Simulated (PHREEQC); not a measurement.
Part of a PHREEQC output (ion-association model, wateq4f.dat) (species under 1e-09 mol/kgw left out):

```
Initial solution 1.

-----------------------------Solution composition------------------------------

	Elements           Molality       Moles

	Cl                2.800e-04   2.800e-04
	F                 3.900e-03   3.900e-03
	K                 2.800e-04   2.800e-04
	Na                2.000e-02   2.000e-02
	P                 1.000e-02   1.000e-02

----------------------------Description of solution----------------------------

                                       pH  =   7.104      Charge balance
                                       pe  =   4.000
                        Activity of water  =   0.999
                 Ionic strength (mol/kgw)  =   2.610e-02
                       Mass of water (kg)  =   1.000e+00
                 Total alkalinity (eq/kg)  =   6.100e-03
                       Temperature (°C)  =  61.00
                  Electrical balance (eq)  =   2.567e-12
 Percent error, 100*(Cat-|An|)/(Cat+|An|)  =   0.00
                               Iterations  =   7
                                  Total H  = 1.110263e+02
                                  Total O  = 5.554622e+01

----------------------------Distribution of species----------------------------

                                               Log       Log       Log    mole V
   Species          Molality    Activity  Molality  Activity     Gamma  cm³/mol

   OH-             1.476e-06   1.243e-06    -5.831    -5.905    -0.074     (0)
   H+              9.021e-08   7.867e-08    -7.045    -7.104    -0.059      0.00
   H2O             5.551e+01   9.994e-01     1.744    -0.000     0.000     18.33
Cl            2.800e-04
   Cl-             2.800e-04   2.362e-04    -3.553    -3.627    -0.074     (0)
F             3.900e-03
   F-              3.868e-03   3.259e-03    -2.413    -2.487    -0.074     (0)
   NaF             3.144e-05   3.163e-05    -4.502    -4.500     0.003     (0)
   HF              7.630e-07   7.676e-07    -6.117    -6.115     0.003     (0)
   HF2-            1.305e-08   1.100e-08    -7.884    -7.959    -0.074     (0)
K             2.800e-04
   K+              2.783e-04   2.347e-04    -3.555    -3.629    -0.074     (0)
   KHPO4-          1.687e-06   1.441e-06    -5.773    -5.841    -0.068     (0)
Na            2.000e-02
   Na+             1.985e-02   1.687e-02    -1.702    -1.773    -0.071     (0)
   NaHPO4-         1.212e-04   1.035e-04    -3.916    -3.985    -0.068     (0)
   NaF             3.144e-05   3.163e-05    -4.502    -4.500     0.003     (0)
P             1.000e-02
   HPO4-2          5.976e-03   3.149e-03    -2.224    -2.502    -0.278     (0)
   H2PO4-          3.901e-03   3.332e-03    -2.409    -2.477    -0.068     (0)
   NaHPO4-         1.212e-04   1.035e-04    -3.916    -3.985    -0.068     (0)
   KHPO4-          1.687e-06   1.441e-06    -5.773    -5.841    -0.068     (0)
   PO4-3           1.450e-07   3.428e-08    -6.839    -7.465    -0.626     (0)
   H3PO4           5.626e-08   5.660e-08    -7.250    -7.247     0.003     (0)

------------------------------Saturation indices-------------------------------

  Phase               SI** log IAP   log K(334 K,   1 atm)

  H2(g)           -22.21    -25.50   -3.29  H2
  H2O(g)           -0.68     -0.00    0.68  H2O
  Halite           -7.05     -5.40    1.65  NaCl
  O2(g)           -27.95    -31.02   -3.07  O2

**For a gas, SI = log10(fugacity). Fugacity = pressure * phi / 1 atm.
  For ideal gases, phi = 1.
```

Q: What share of the P does its main species hold, and what mean charge does dissolved P carry?

A: HPO4-2 holds 60 % of the P; over all its species the charge per P is -1.60.

No solid was allowed to form. H3PO4, which wateq4f.dat lacks, is added to it with the constant of phreeqc.dat. Constants without temperature data keep their 25 °C values here. Rows of some solids may be left out of the saturation table. The pe isn't typed and stays at its default of 4, so the indices of metals, sulfur and redox gases mean little. Solids whose constants lack an enthalpy keep their 25 °C log K in the table.
